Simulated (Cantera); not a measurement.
A Cantera script and what it prints.

```python
import numpy as np
import cantera as ct

gas_names = """
    C CCL CCL2 CCL3 CCL4 CH CHCL CHCL3 CH2 CH2CL2 CH3 CH3CL CH4 C2 C2CL2 C2CL4 C2CL6 C2H C2HCL
    C2H2,acetylene C2H2,vinylidene C2H3,vinyl C2H4 C2H5 C2H6 C3 C3H3,propargyl C3H4,allene C3H4,propyne
    C3H4,cyclo- C3H5,allyl C3H6,propylene C3H6,cyclo- C3H7,n-propyl C3H7,i-propyl C3H8 C4 C4H2
    C4H4,1,3-cyclo- C4H6,butadiene C4H6,2-butyne C4H6,cyclo- C4H8,1-butene C4H8,cis2-buten
    C4H8,tr2-butene C4H8,isobutene C4H8,cyclo- C4H9,n-butyl C4H9,i-butyl C4H9,s-butyl C4H9,t-butyl
    C4H10,isobutane C4H10,n-butane C5 C5H6,1,3cyclo- C5H8,cyclo- C5H10,1-pentene C5H10,cyclo-
    C5H11,pentyl C5H11,t-pentyl C5H12,n-pentane C5H12,i-pentane CH3C(CH3)2CH3 C6H2 C6H5,phenyl C6H6
    C6H10,cyclo- C6H12,1-hexene C6H12,cyclo- C6H13,n-hexyl C7H7,benzyl C7H8 C7H14,1-heptene
    C7H15,n-heptyl C7H16,n-heptane C8H8,styrene C8H10,ethylbenz C8H16,1-octene C8H17,n-octyl
    C8H18,isooctane C8H18,n-octane C9H19,n-nonyl C10H8,naphthale C10H21,n-decyl C12H9,o-bipheny
    C12H10,bipheny CL CL2 H HCL H2 Si SiC SiC2 SiC4H12 SiCL SiCL2 SiCL3 SiCL4 SiH SiHCL3 SiH2 SiH2CL2
    SiH3 SiH3CL SiH4 Si2 Si2C Si3
""".split()
cond_names = """
    C(gr) C6H6(L) C7H8(L) C8H18(L),n-octa Si(cr) Si(L) SiC(b)
""".split()


def load(file, names, dense=False):
    # The tables refer to 1 bar. Condensed volumes are neglected.
    table = {s.name: s for s in ct.Species.list_from_file(file)}
    out = []
    for n in names:
        d = dict(table[n].input_data)
        d["thermo"] = dict(d["thermo"], **{"reference-pressure": 1e5})
        if dense:
            d["equation-of-state"] = {"model": "constant-volume", "density": "1e6 g/cm^3"}
        out.append(ct.Species.from_dict(d))
    return out


gas = ct.Solution(thermo="ideal-gas", species=load("nasa_gas.yaml", gas_names))
cond = {s.name: ct.Solution(thermo="fixed-stoichiometry", species=[s], name=s.name)
        for s in load("nasa_condensed.yaml", cond_names, dense=True)}
atoms = {
    'SiHCl3': {'Si': 1, 'H': 1, 'CL': 3},
    'CH4': {'C': 1, 'H': 4},
    'H2': {'H': 2},
    'C3H8': {'C': 3, 'H': 8},
}
top_T = {'C(gr)': 4500, 'SiC(b)': 3050}  # K; cautious upper limits of use, not melting points


def equilibrate(T, P, feed):
    n = {}
    for name, mol in feed.items():
        for a, k in atoms[name].items():
            n[a] = n.get(a, 0.0) + k * mol
    gas.TPX = T, P, n
    mass = sum(n.values()) * gas.mean_molecular_weight
    gas.equilibrate("TP")
    valid = [c for c in cond.values() if c.min_temp <= T <= top_T.get(c.name, c.max_temp)]
    mix = ct.Mixture([(gas, mass / gas.mean_molecular_weight)] + [(c, 0.0) for c in valid])
    mix.T, mix.P = T, P
    mix.equilibrate("TP", solver="vcs", rtol=1e-11, max_steps=5000)
    return mix


results = []
feed = {'SiHCl3': 1, 'CH4': 0.77, 'H2': 100, 'C3H8': 0.13}  # mol
P = 1333.22  # Pa
for T in [2200, 2250, 2300, 2350, 2400, 2450, 2500]:
    mix = equilibrate(T, P, feed)
    results.append((T, P, feed, dict(zip(mix.species_names, mix.species_moles))))

top = {s: max(r[3][s] / sum(r[3][g] for g in gas_names) for r in results) for s in gas_names}
cols = sorted((s for s in top if top[s] > 1e-06), key=lambda s: -top[s])[:9]
seen = [c for c in cond_names if any(r[3].get(c, 0) > 1e-12 for r in results)]
print("log10 of partial pressures in bar; condensed amounts in mol")
print(f"{'T/K':>10s}" + "".join(f"{s[:9]:>10s}" for s in cols + seen))
for T, P, feed, n in results:
    ng = sum(n[g] for g in gas_names)
    print(f"{T:10.4g}" + "".join(f"{np.log10(max(n[s] / ng * P / 1e5, 1e-99)):10.3f}" for s in cols)
          + "".join(f"{n.get(c, 0):10.4g}" for c in seen))
```

Output:

```
log10 of partial pressures in bar; condensed amounts in mol
       T/K        H2         H       HCL        Si C2H2,acet        CL      SiC2      Si2C       SiH     C(gr)    SiC(b)
      2200    -1.912    -3.205    -3.450    -4.403    -4.503    -4.882    -5.420    -5.634    -5.712  0.008075    0.5652
      2250    -1.920    -3.089    -3.461    -4.132    -4.395    -4.771    -5.069    -5.291    -5.488    0.1445    0.1779
      2300    -1.930    -2.979    -3.471    -4.042    -4.294    -4.663    -4.902    -5.300    -5.442   0.07166         0
      2350    -1.941    -2.874    -3.482    -4.028    -4.264    -4.560    -4.881    -5.488    -5.472         0         0
      2400    -1.954    -2.775    -3.496    -4.019    -4.266    -4.465    -4.892    -5.688    -5.505         0         0
      2450    -1.969    -2.682    -3.514    -4.014    -4.271    -4.375    -4.907    -5.890    -5.543         0         0
      2500    -1.988    -2.594    -3.536    -4.015    -4.279    -4.292    -4.926    -6.092    -5.587         0         0
```

Cantera equilibrium calculation (NASA polynomials, part measured and part estimated; ideal gas, pure solids and liquids). The tables' values for SiCl are old estimates; treat these amounts as uncertain. Gases not in the tables: Si2H6 and higher silanes.
